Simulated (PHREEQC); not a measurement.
Model water analysis in mg/kgw, 25 °C, pH 6.24, pe 8.2: Na 102; K 14.3; Ca 146; Mg 30.3; Cl 277; S(6) as SO4 179; Alkalinity as HCO3 182; Zn 5.82; Ba 0.37; Si as SiO2 1; B 1.55; Sr 21.9; Br 0.151.

Na is adjusted to close the charge balance.
Valence states are taken as typed.

All values are PHREEQC results (ion-association model, phreeqc.dat), not measurements.

Precipitation was switched off in this run.

Task: Order these S species by the share of S that they hold, largest first: MgSO4, CaSO4, NaSO4-, SO4-2, SrSO4.

Result: SO4-2 (76 %), CaSO4 (15 %), MgSO4 (6.8 %), SrSO4 (1.1 %), NaSO4- (0.81 %)

Task: Order these C species by the share of C that they hold, largest first: CO2, ZnHCO3+, HCO3-, MgHCO3+, CaHCO3+.

Result: CO2 (52 %), HCO3- (46 %), CaHCO3+ (1.1 %), MgHCO3+ (0.36 %), ZnHCO3+ (0.22 %)

The pH is 6.24 and the ionic strength 0.0196 mol/kgw. Saturation is exceeded, for instance for Barite; the values hold only as long as no solid forms. Species that the database lacks are ignored. The database's zinc carbonate complexes are estimates, stronger than later reviews accept.
